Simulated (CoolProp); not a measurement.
A single-stage vapour-compression cycle with the fluid: evaporating at 298.15 K (dew point), condensing at 327.15 K (bubble point), superheat 8 K, subcooling 2 K, compressor efficiency 0.8, no pressure losses. The same conditions are run with several fluids, on thermodynamics alone (safety and materials aside).

The numbers come from the reference Helmholtz-energy equation of state of each fluid (R1234yf: Lemmon 2022; R1336mzz(E): Akasaka 2023; R245fa: Akasaka 2015; propane: Lemmon 2009; isobutene: Lemmon 2005; R22: Kamei 1995) in CoolProp.

```
fluid        cooling COP  pressure ratio  discharge temperature (K)  refrigerating effect (kJ/kg)  volumetric capacity (kJ/m³)
-----------  -----------  --------------  -------------------------  ----------------------------  ---------------------------
R1234yf             6.68            2.10                      335.5                           114                         4130
R1336mzz(E)          [?]            2.50                        [?]                           117                         1570
R245fa              7.37            2.61                      335.0                           162                         1330
propane             6.74            1.96                      340.6                           274                         5380
isobutene           7.31            2.21                      337.1                           306                         2240
R22                 6.79            2.04                        [?]                           154                         6480
```

Problem. What belongs in the gaps?

Solution. 
- R1336mzz(E), cooling COP: 7.13
- R1336mzz(E), discharge temperature (K): 331.3
- R22, discharge temperature (K): 351.2
